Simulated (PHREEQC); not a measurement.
PHREEQC input (ion-association model, wateq4f.dat):

```
SOLUTION 1
  temp 66
  units mol/kgw
  pH 7 charge
  S(6) 0.015
  Cu(2) 0.015
  F 3.8e-05
  Na 3.8e-05
END
```

Output (species under 1e-08 mol/kgw left out):

```
Initial solution 1.

-----------------------------Solution composition------------------------------

	Elements           Molality       Moles

	Cu(2)             1.500e-02   1.500e-02
	F                 3.800e-05   3.800e-05
	Na                3.800e-05   3.800e-05
	S(6)              1.500e-02   1.500e-02

----------------------------Description of solution----------------------------

                                       pH  =   4.421      Charge balance
                                       pe  =   4.000
                        Activity of water  =   1.000
                 Ionic strength (mol/kgw)  =   3.823e-02
                       Mass of water (kg)  =   1.000e+00
                 Total alkalinity (eq/kg)  =   5.045e-14
                       Temperature (°C)  =  66.00
                  Electrical balance (eq)  =   5.352e-13
 Percent error, 100*(Cat-|An|)/(Cat+|An|)  =   0.00
                               Iterations  =   7
                                  Total H  = 1.110126e+02
                                  Total O  = 5.556632e+01

----------------------------Distribution of species----------------------------

                                               Log       Log       Log    mole V
   Species          Molality    Activity  Molality  Activity     Gamma  cm³/mol

   H+              4.441e-05   3.797e-05    -4.353    -4.421    -0.068      0.00
   H2O             5.551e+01   9.996e-01     1.744    -0.000     0.000     18.38
Cu(2)         1.500e-02
   Cu+2            9.485e-03   4.641e-03    -2.023    -2.333    -0.310     (0)
   CuSO4           5.408e-03   5.456e-03    -2.267    -2.263     0.004     (0)
   Cu2(OH)2+2      5.079e-05   2.340e-05    -4.294    -4.631    -0.336     (0)
   CuF+            3.634e-06   2.994e-06    -5.440    -5.524    -0.084     (0)
   CuOH+           1.488e-06   1.222e-06    -5.827    -5.913    -0.086     (0)
   Cu(OH)2         6.662e-08   6.720e-08    -7.176    -7.173     0.004     (0)
F             3.800e-05
   F-              3.119e-05   2.547e-05    -4.506    -4.594    -0.088     (0)
   CuF+            3.634e-06   2.994e-06    -5.440    -5.524    -0.084     (0)
   HF              3.178e-06   3.206e-06    -5.498    -5.494     0.004     (0)
Na            3.800e-05
   Na+             3.696e-05   3.055e-05    -4.432    -4.515    -0.083     (0)
   NaSO4-          1.038e-06   8.635e-07    -5.984    -6.064    -0.080     (0)
S(6)          1.500e-02
   SO4-2           9.536e-03   4.488e-03    -2.021    -2.348    -0.327     (0)
   CuSO4           5.408e-03   5.456e-03    -2.267    -2.263     0.004     (0)
   HSO4-           5.561e-05   4.588e-05    -4.255    -4.338    -0.083     (0)
   NaSO4-          1.038e-06   8.635e-07    -5.984    -6.064    -0.080     (0)

------------------------------Saturation indices-------------------------------

  Phase               SI** log IAP   log K(339 K,   1 atm)

  Antlerite         0.04      8.33    8.29  Cu3(OH)4SO4
  Brochantite      -0.50     14.84   15.34  Cu4(OH)6SO4
  Chalcanthite     -2.17     -4.68   -2.51  CuSO4:5H2O
  Cu(OH)2          -0.78      6.51    7.29  Cu(OH)2
  CuF2             -9.72    -11.52   -1.80  CuF2
  CuF2:2H2O        -6.65    -11.52   -4.87  CuF2:2H2O
  CuOCuSO4         -6.55      1.83    8.38  CuO:CuSO4
  CuSO4            -6.08     -4.68    1.40  CuSO4
  H2(g)           -16.84    -20.15   -3.31  H2
  H2O(g)           -0.58     -0.00    0.58  H2O
  Langite           1.56     14.84   13.28  Cu4(OH)6SO4:H2O
  Mirabilite      -11.95    -11.38    0.57  Na2SO4:10H2O
  O2(g)           -37.37    -40.45   -3.08  O2
  Tenorite          0.24      6.51    6.27  CuO
  Thenardite      -11.15    -11.38   -0.23  Na2SO4

**For a gas, SI = log10(fugacity). Fugacity = pressure * phi / 1 atm.
  For ideal gases, phi = 1.
```

This is a speciation only: nothing precipitates in the calculation. Examples of supersaturated solids here: Tenorite (slow to form). Others may be too. At this temperature some constants are extrapolated from 25 °C, and those without enthalpy data are left unchanged. Rows of some solids may be left out of the saturation table. The pe isn't typed and stays at its default of 4, so the indices of metals, sulfur and redox gases mean little. Solids whose constants lack an enthalpy keep their 25 °C log K in the table.
